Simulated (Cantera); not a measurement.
**Carbon deposition, reforming and gasification: C2H2 + O2 + N2 + H2**

A closed system holds: 1 mol C2H2, 1.8 mol O2, 14 mol N2, 5.4 mol H2, held at 1.00 bar.

Cantera equilibrium calculation (NASA polynomials, part measured and part estimated; ideal gas, pure solids and liquids). Candidate condensed phases: C, C6H6, C7H8, C8H18, H2O; 136 gas species. Rates play no part.

| T (K) | x N2 | x H2 | x H2O | x CH4 | x CO | x CO2 | n C(graphite) |
|---|---|---|---|---|---|---|---|
| 573 | 0.729 | 0.0218 | 0.145 | 0.0830 | 7.75e-5 | 0.0211 | 0 |
| 673 | 0.711 | 0.0690 | 0.118 | 0.0686 | 0.00150 | 0.0314 | 0 |
| 773 | 0.680 | 0.141 | 0.0848 | 0.0423 | 0.0126 | 0.0387 | 0.0732 |
| 873 | 0.643 | 0.209 | 0.0556 | 0.0143 | 0.0454 | 0.0322 | 0 |
| 973 | 0.627 | 0.234 | 0.0502 | 0.00133 | 0.0655 | 0.0227 | 0 |
| 1073 | 0.625 | 0.232 | 0.0537 | 9.90e-5 | 0.0713 | 0.0179 | 0 |
| 1173 | 0.625 | 0.229 | 0.0569 | 1.09e-5 | 0.0747 | 0.0146 | 0 |
| 1273 | 0.625 | 0.226 | 0.0592 | 1.69e-6 | 0.0771 | 0.0122 | 0 |
x: gas mole fraction; n: condensed amount in mol.

From 573 K to 673 K nothing is condensed. At 773 K the condensed part is C(graphite). From 873 K to 1273 K nothing is condensed. The main C-bearing gas is CH4 at 573 K and CO at 1273 K.
